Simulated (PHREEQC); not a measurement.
Dissolve 0.051 mol/kgw NaCl, 0.00051 mol/kgw Na2CO3 and 0.055 mol/kgw KCl at 20 °C. Closed to the air; pH follows from the charge balance.

Equilibrium calculation in PHREEQC: ion-association model, phreeqc.dat.

**Question.** Give the saturation index SI = log(IAP/K) of Sylvite (KCl), Halite (NaCl), before anything precipitates. Which could form?

**Answer.** Sylvite -3.35; Halite -4.05. All of them are undersaturated. (pH 10.27.)

A positive SI says that a solid can form, not how fast.
